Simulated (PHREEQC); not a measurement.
PHREEQC input (Pitzer model, pitzer.dat):

```
SOLUTION 1
  temp 10
  units mol/kgw
  pH 7 charge
  Cl 0.8876
  Ca 0.44
  K 0.0076
END
```

Output:

```
Initial solution 1.

-----------------------------Solution composition------------------------------

	Elements           Molality       Moles

	Ca                4.400e-01   4.400e-01
	Cl                8.876e-01   8.876e-01
	K                 7.600e-03   7.600e-03

----------------------------Description of solution----------------------------

                                       pH  =   6.948      Charge balance
                                       pe  =   4.000
    Specific Conductance (µS/cm,  10°C)  = 40732
                        Density (g/cm³)  =   1.03983
                               Volume (L)  =   1.00920
                        Activity of water  =   0.978
                 Ionic strength (mol/kgw)  =   1.328e+00
                       Mass of water (kg)  =   1.000e+00
                 Total alkalinity (eq/kg)  =   3.260e-15
                       Temperature (°C)  =  10.00
                  Electrical balance (eq)  =  -2.280e-11
 Percent error, 100*(Cat-|An|)/(Cat+|An|)  =  -0.00
                               Iterations  =   5
                         Gamma iterations  =   3
                      Osmotic coefficient  =   0.90776
                         Density of water  =   0.99970
                                  Total H  = 1.110124e+02
                                  Total O  = 5.550622e+01

----------------------------Distribution of species----------------------------

                                                    MacInnes  MacInnes
                                MacInnes       Log       Log       Log    mole V
   Species          Molality    Activity  Molality  Activity     Gamma  cm³/mol

   OH-             1.158e-07   2.552e-08    -6.936    -7.593    -0.657     -2.65
   H+              1.158e-07   1.128e-07    -6.936    -6.948    -0.012      0.00
   H2O             5.551e+01   9.784e-01     1.744    -0.009     0.000     18.02
Ca            4.400e-01
   Ca+2            4.400e-01   1.233e-01    -0.357    -0.909    -0.552    -16.92
Cl            8.876e-01
   Cl-             8.876e-01   5.140e-01    -0.052    -0.289    -0.237     18.34
K             7.600e-03
   K+              7.600e-03   4.989e-03    -2.119    -2.302    -0.183      9.49

------------------------------Saturation indices-------------------------------

  Phase               SI** log IAP   log K(283 K,   1 atm)

  H2O(g)           -1.92     -0.01    1.91  H2O
  Portlandite     -10.91    -16.10   -5.19  Ca(OH)2
  Sylvite          -3.31     -2.59    0.71  KCl

**For a gas, SI = log10(fugacity). Fugacity = pressure * phi / 1 atm.
  For ideal gases, phi = 1.
```

No solid was allowed to form. At this temperature some constants are extrapolated from 25 °C, and those without enthalpy data are left unchanged. Rows of some solids may be left out of the saturation table. The pe isn't typed and stays at its default of 4, so the indices of metals, sulfur and redox gases mean little. Solids whose constants lack an enthalpy keep their 25 °C log K in the table.
